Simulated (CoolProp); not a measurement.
A single-stage vapour-compression cycle with the fluid: evaporating at 297.15 K (dew point), condensing at 335.15 K (bubble point), superheat 2 K, subcooling 2 K, compressor efficiency 0.85, no pressure losses. The same conditions are run with several fluids, on thermodynamics alone (safety and materials aside).

Values from CoolProp's reference Helmholtz-energy equation of state of each fluid (R22: Kamei 1995; R507A: Lemmon 2003; fluoroethane (R161): Wu 2012; R11: Jacobsen 1992; C3F8 (R218): Lemmon 2006; isopentane: Lemmon 2006). Blends and air are pseudo-pure fits.

```json
[
 {"fluid": "R22", "cooling COP": "5.16", "pressure ratio": "2.49", "discharge temperature (K)": "355.9", "refrigerating effect (kJ/kg)": "137", "volumetric capacity (kJ/m³)": "5820"},
 {"fluid": "R507A", "cooling COP": "4.06", "pressure ratio": "2.47", "discharge temperature (K)": "344.8", "refrigerating effect (kJ/kg)": "78.3", "volumetric capacity (kJ/m³)": "5140"},
 {"fluid": "fluoroethane (R161)", "cooling COP": "5.29", "pressure ratio": "2.52", "discharge temperature (K)": "353.1", "refrigerating effect (kJ/kg)": "257", "volumetric capacity (kJ/m³)": "5300"},
 {"fluid": "R11", "cooling COP": "5.95", "pressure ratio": "3.23", "discharge temperature (K)": "346.3", "refrigerating effect (kJ/kg)": "150", "volumetric capacity (kJ/m³)": "880"},
 {"fluid": "C3F8 (R218)", "cooling COP": "3.32", "pressure ratio": "2.51", "discharge temperature (K)": "335.2", "refrigerating effect (kJ/kg)": "32.4", "volumetric capacity (kJ/m³)": "2650"},
 {"fluid": "isopentane", "cooling COP": "5.67", "pressure ratio": "3.26", "discharge temperature (K)": "335.2", "refrigerating effect (kJ/kg)": "264", "volumetric capacity (kJ/m³)": "707"}
]
```

The compression ends wet for: C3F8 (R218); isopentane.
